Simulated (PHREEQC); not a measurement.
PHREEQC input (ion-association model, wateq4f.dat):

```
SOLUTION 1
  temp 85
  units mmol/kgw
  pH 7 charge
  S(6) 2.6
  Cu(2) 2.6
  C(4) 2
  Na 2
END
```

Output (species under 1e-10 mol/kgw left out):

```
Initial solution 1.

-----------------------------Solution composition------------------------------

	Elements           Molality       Moles

	C(4)              2.000e-03   2.000e-03
	Cu(2)             2.600e-03   2.600e-03
	Na                2.000e-03   2.000e-03
	S(6)              2.600e-03   2.600e-03

----------------------------Description of solution----------------------------

                                       pH  =   5.720      Charge balance
                                       pe  =   4.000
                        Activity of water  =   1.000
                 Ionic strength (mol/kgw)  =   8.967e-03
                       Mass of water (kg)  =   1.000e+00
                 Total alkalinity (eq/kg)  =   2.000e-03
                       Total CO2 (mol/kg)  =   2.000e-03
                       Temperature (°C)  =  85.00
                  Electrical balance (eq)  =   1.590e-12
 Percent error, 100*(Cat-|An|)/(Cat+|An|)  =   0.00
                               Iterations  =   9
                                  Total H  = 1.110144e+02
                                  Total O  = 5.552258e+01

----------------------------Distribution of species----------------------------

                                               Log       Log       Log    mole V
   Species          Molality    Activity  Molality  Activity     Gamma  cm³/mol

   H+              2.103e-06   1.907e-06    -5.677    -5.720    -0.042      0.00
   OH-             1.777e-07   1.587e-07    -6.750    -6.799    -0.049     (0)
   H2O             5.551e+01   9.999e-01     1.744    -0.000     0.000     18.60
C(4)          2.000e-03
   CO2             1.482e-03   1.485e-03    -2.829    -2.828     0.001     (0)
   HCO3-           3.811e-04   3.423e-04    -3.419    -3.466    -0.047     (0)
   CuHCO3+         9.943e-05   8.894e-05    -4.002    -4.051    -0.048     (0)
   CuCO3           3.706e-05   3.714e-05    -4.431    -4.430     0.001     (0)
   NaHCO3          3.405e-07   3.412e-07    -6.468    -6.467     0.001     (0)
   CO3-2           2.050e-08   1.334e-08    -7.688    -7.875    -0.187     (0)
   NaCO3-          6.088e-09   5.468e-09    -8.216    -8.262    -0.047     (0)
   Cu(CO3)2-2      9.744e-10   6.237e-10    -9.011    -9.205    -0.194     (0)
Cu(2)         2.600e-03
   Cu+2            7.912e-04   5.184e-04    -3.102    -3.285    -0.184     (0)
   Cu2(OH)2+2      7.197e-04   4.606e-04    -3.143    -3.337    -0.194     (0)
   CuSO4           2.269e-04   2.274e-04    -3.644    -3.643     0.001     (0)
   CuHCO3+         9.943e-05   8.894e-05    -4.002    -4.051    -0.048     (0)
   CuCO3           3.706e-05   3.714e-05    -4.431    -4.430     0.001     (0)
   CuOH+           3.039e-06   2.718e-06    -5.517    -5.566    -0.049     (0)
   Cu(OH)2         2.972e-06   2.978e-06    -5.527    -5.526     0.001     (0)
   Cu(CO3)2-2      9.744e-10   6.237e-10    -9.011    -9.205    -0.194     (0)
Na            2.000e-03
   Na+             1.979e-03   1.773e-03    -2.704    -2.751    -0.048     (0)
   NaSO4-          2.065e-05   1.855e-05    -4.685    -4.732    -0.047     (0)
   NaHCO3          3.405e-07   3.412e-07    -6.468    -6.467     0.001     (0)
   NaCO3-          6.088e-09   5.468e-09    -8.216    -8.262    -0.047     (0)
S(6)          2.600e-03
   SO4-2           2.351e-03   1.521e-03    -2.629    -2.818    -0.189     (0)
   CuSO4           2.269e-04   2.274e-04    -3.644    -3.643     0.001     (0)
   NaSO4-          2.065e-05   1.855e-05    -4.685    -4.732    -0.047     (0)
   HSO4-           1.490e-06   1.335e-06    -5.827    -5.875    -0.048     (0)

------------------------------Saturation indices-------------------------------

  Phase               SI** log IAP   log K(358 K,   1 atm)

  Antlerite         1.91     10.20    8.29  Cu3(OH)4SO4
  Azurite           6.13      6.09   -0.04  Cu3(OH)2(CO3)2
  Brochantite       3.02     18.36   15.34  Cu4(OH)6SO4
  Chalcanthite     -3.64     -6.10   -2.46  CuSO4:5H2O
  CO2(g)           -0.91     -2.83   -1.92  CO2
  Cu(OH)2           1.39      8.15    6.77  Cu(OH)2
  CuCO3            -1.53    -11.16   -9.63  CuCO3
  CuOCuSO4         -5.11      2.05    7.16  CuO:CuSO4
  CuSO4            -6.89     -6.10    0.78  CuSO4
  H2(g)           -19.44    -22.81   -3.37  H2
  H2O(g)           -0.22     -0.00    0.22  H2O
  Langite           6.43     18.36   11.93  Cu4(OH)6SO4:H2O
  Malachite         4.40      7.12    2.72  Cu2(OH)2CO3
  Mirabilite       -9.54     -8.32    1.22  Na2SO4:10H2O
  Nahcolite        -6.13     -6.22   -0.09  NaHCO3
  Natron          -14.00    -13.38    0.62  Na2CO3:10H2O
  O2(g)           -27.54    -30.65   -3.11  O2
  Tenorite          2.41      8.15    5.75  CuO
  Thenardite       -8.07     -8.32   -0.25  Na2SO4
  Thermonatrite   -13.16    -13.38   -0.22  Na2CO3:H2O
  Trona           -16.59    -19.59   -3.01  NaHCO3:Na2CO3:2H2O

**For a gas, SI = log10(fugacity). Fugacity = pressure * phi / 1 atm.
  For ideal gases, phi = 1.
```

No solid was allowed to form. Examples of supersaturated solids here: Malachite, Cu(OH)2. Others may be too. Species that the database lacks are ignored. At this temperature some constants are extrapolated from 25 °C, and those without enthalpy data are left unchanged. Rows of some solids may be left out of the saturation table. The pe isn't typed and stays at its default of 4, so the indices of metals, sulfur and redox gases mean little. Solids whose constants lack an enthalpy keep their 25 °C log K in the table.
